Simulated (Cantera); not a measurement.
A closed system holds: 1 mol SiHCl3, 0.021 mol HCl, a varied amount of H2, 0.009 mol C3H8, at 0.0340 bar.

Method: chemical equilibrium by Gibbs-energy minimisation in Cantera with the NASA 1993 tables (ideal gas, pure condensed phases). Candidate condensed phases: C, C6H6, C7H8, C8H18, Si, SiC; 109 gas species. Mutual solubility and eutectic melting of coexisting phases are not modelled. The tables' values for SiCl3 are old estimates. Rates play no part.

Stable condensed phases, one row left out:

```
T in K \ n(H2) in mol
         2.9 4.5 6.9  11  16  25  38  59  91
   2575    A   A   A   A   A   A   A   A   A
   2475    A   A   A   A   A   A   A   A   A
   2375    B   A   A   A   A   A   A   A   A
   2175    B   C   C   C   C   C   C   D   A
   2075    B   C   C   C   C   C   C   C   C
   1975    B   C   C   C   C   C   C   C   C
   1875    B   C   C   C   C   C   C   C   C
   1775    B   C   C   C   C   C   C   C   C
   1675    B   C   C   C   C   C   C   C   C
   1575    B   C   C   C   C   C   C   C   C
   1475    C   C   C   C   C   C   C   C   C
   1375    C   C   C   C   C   C   C   C   C
```

A: gas only; B: SiC; C: Si + SiC; D: Si.

Question: Give the row for 2275 K.

Answer: 2.9: SiC; 4.5: SiC; 6.9: SiC; 11: SiC; 16: gas only; 25: gas only; 38: gas only; 59: gas only; 91: gas only.
